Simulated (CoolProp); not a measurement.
A single-stage vapour-compression cycle with the fluid: evaporating at 231.15 K (dew point), condensing at 267.15 K (bubble point), superheat 5 K, subcooling 0 K, compressor efficiency 0.7, no pressure losses. The same conditions are run with several fluids, on thermodynamics alone (safety and materials aside).

Computed with CoolProp (reference Helmholtz-energy equation of state of each fluid (hydrogen sulfide: Lemmon 2006; R115: Lemmon 2016; R1234ze(E): Thol 2016; 1-butene: Lemmon 2005; C2F6 (R116): Lemmon 2006; hydrogen chloride: Thol 2018)).

Rank hydrogen sulfide, R115, R1234ze(E), 1-butene, C2F6 (R116), hydrogen chloride by cooling COP, highest first.

1-butene (3.98), R1234ze(E) (3.89), hydrogen sulfide (3.79), R115 (3.73), hydrogen chloride (3.58), C2F6 (R116) (3.08)

| fluid | pressure ratio | discharge temperature (K) | refrigerating effect (kJ/kg) | volumetric capacity (kJ/m³) |
|---|---|---|---|---|
| hydrogen sulfide | 3.65 | 359.1 | 456 | 1940 |
| R115 | 4.07 | 279.3 | 94.8 | 691 |
| R1234ze(E) | 5.23 | 291.1 | 166 | 324 |
| 1-butene | 5.23 | 301.3 | 355 | 201 |
| C2F6 (R116) | 3.12 | 277.4 | 61.0 | 2470 |
| hydrogen chloride | 3.10 | 353.0 | 329 | 4840 |
